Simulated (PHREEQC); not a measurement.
A made-up water analysis in mmol/kgw, 13 °C, pH 8.14, pe 8.8: Na 155; K 3.02; Ca 7.47; Mg 11.4; Cl 163; S(6) 14.1; Alkalinity (meq/kgw) 5.51; O(0) (counted as O atoms) 0.276; Cd 2.74; Si 0.603; N(5) 1.78.

Cl is adjusted to close the charge balance.
Valence states are taken as typed.

Computed with PHREEQC (ion-association model, wateq4f.dat).

### Question
Give the saturation index SI = log(IAP/K) of Nahcolite (NaHCO3), Otavite (CdCO3), SiO2(a) (SiO2), Quartz (SiO2), before anything precipitates. Which could form?

### Answer
Nahcolite -2.75; Otavite +3.38; SiO2(a) -0.39; Quartz +0.96. Supersaturated: Otavite, Quartz. (pH 8.14.)

Away from 25 °C the constants follow the database's enthalpies or fits; those with neither stay at their 25 °C values.
